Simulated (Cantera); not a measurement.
**Premixed flame**

A freely propagating, adiabatic, planar premixed flame of 5.38 % C2H6, 19.8 % O2, 74.8 % N2, unburnt at 673 K and 500000 Pa; multicomponent transport, grid criteria slope 0.08 and curve 0.16, no radiation.

Detailed kinetics in Cantera: GRI-Mech 3.0 (53 species, 325 reactions). Burning velocities carry a grid error of a few per cent, more on coarse grids.

| z (mm) | T (K) | u (m/s) | x C2H6 | x O2 | x H2O | x HCN | x C2H | x CO |
|---|---|---|---|---|---|---|---|---|
| -0.224 | 673 | 1.20 | 0.0538 | 0.198 | 6.88e-5 | <1e-8 | <1e-8 | 6.87e-6 |
| -0.149 | 675 | 1.20 | 0.0537 | 0.197 | 0.000554 | <1e-8 | <1e-8 | 7.30e-5 |
| -0.112 | 683 | 1.22 | 0.0535 | 0.196 | 0.00197 | <1e-8 | <1e-8 | 0.000320 |
| -0.0746 | 733 | 1.31 | 0.0522 | 0.191 | 0.00899 | 5.98e-8 | <1e-8 | 0.00199 |
| -0.0373 | 1054 | 1.93 | 0.0391 | 0.158 | 0.0435 | 6.18e-7 | <1e-8 | 0.0146 |
| -0.0187 | 1444 | 2.70 | 0.0173 | 0.118 | 0.0802 | 1.64e-6 | 3.13e-8 | 0.0333 |
| 0 | 1849 | 3.51 | 0.00110 | 0.0706 | 0.116 | 3.46e-6 | 1.94e-6 | 0.0539 |
| 0.0187 | 2038 | 3.87 | 2.87e-6 | 0.0433 | 0.132 | 3.19e-6 | 1.40e-6 | 0.0530 |
| 0.0373 | 2114 | 3.99 | <1e-8 | 0.0329 | 0.135 | 1.27e-6 | 7.11e-8 | 0.0429 |
| 0.0746 | 2204 | 4.13 | <1e-8 | 0.0262 | 0.138 | 1.46e-7 | <1e-8 | 0.0313 |
| 0.149 | 2301 | 4.28 | <1e-8 | 0.0215 | 0.142 | <1e-8 | <1e-8 | 0.0235 |
| 0.299 | 2384 | 4.41 | <1e-8 | 0.0179 | 0.147 | <1e-8 | <1e-8 | 0.0180 |
| 0.597 | 2439 | 4.50 | <1e-8 | 0.0153 | 0.150 | <1e-8 | <1e-8 | 0.0138 |
x: mole fraction of selected species; z is measured from the peak of heat release.

The laminar burning velocity comes out as 119 cm/s and the thermal thickness comes out as 0.0746 mm. The peak x(HCN) comes out as 3.85e-6, the peak x(C2H) is 2.85e-6 and the peak x(CO) is 0.0564. The grid points is 149.
